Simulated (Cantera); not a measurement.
Cantera run:

```python
import numpy as np
import cantera as ct

gas_names = """
    H2O2
""".split()
cond_names = """
    Sr(a) Sr(b) Sr(L) SrO2H2(s) SrO2H2(L)
""".split()


# ... load() reads the species with a 1 bar reference pressure and builds the phases ...
species = {s.name: s for s in load("nasa_gas.yaml", gas_names) + load("nasa_condensed.yaml", cond_names)}
# Each term lists the table entries of one substance; the one whose range holds T is used.
reactions = {
    'Sr + H2O2(g) = Sr(OH)2':
        [(-1, ['Sr(a)', 'Sr(b)', 'Sr(L)']), (-1, ['H2O2']), (1, ['SrO2H2(s)', 'SrO2H2(L)'])],
}


def pick(names, T):
    return next(species[n] for n in names if species[n].thermo.min_temp <= T <= species[n].thermo.max_temp)


results = []
for label, terms in reactions.items():
    print(label)
    print("     T/K   dH/kJ  dS/(J/K)   dG/kJ   log10 K")
    for T in [300, 1775, 1800, 1825, 1850, 1875, 1900, 1925, 1950]:
        used = [(nu, pick(names, T)) for nu, names in terms]
        dH = sum(nu * s.thermo.h(T) for nu, s in used) / 1e6
        dS = sum(nu * s.thermo.s(T) for nu, s in used) / 1e3
        dG = dH - T * dS / 1e3
        logK = -dG * 1e6 / (ct.gas_constant * T * np.log(10))
        results.append((label, T, dH, dS, dG, logK, [s.name for _, s in used]))
        print(f"{T:8g} {dH:8.1f} {dS:8.1f} {dG:8.1f} {logK:8.2f}")
```

Result:

```
Sr + H2O2(g) = Sr(OH)2
     T/K   dH/kJ  dS/(J/K)   dG/kJ   log10 K
     300   -832.6   -192.4   -774.9   134.91
    1775   -751.4   -104.2   -566.5    16.67
    1800   -750.2   -103.5   -563.9    16.36
    1825   -749.0   -102.8   -561.3    16.07
    1850   -747.8   -102.2   -558.8    15.78
    1875   -746.6   -101.5   -556.2    15.50
    1900   -745.4   -100.9   -553.7    15.22
    1925   -744.2   -100.3   -551.2    14.96
    1950   -743.0    -99.7   -548.7    14.70
```

Source: NASA polynomial tables (part measured, part estimated), evaluated in Cantera. Condensed species are held in their standard states even where they would react or evaporate.
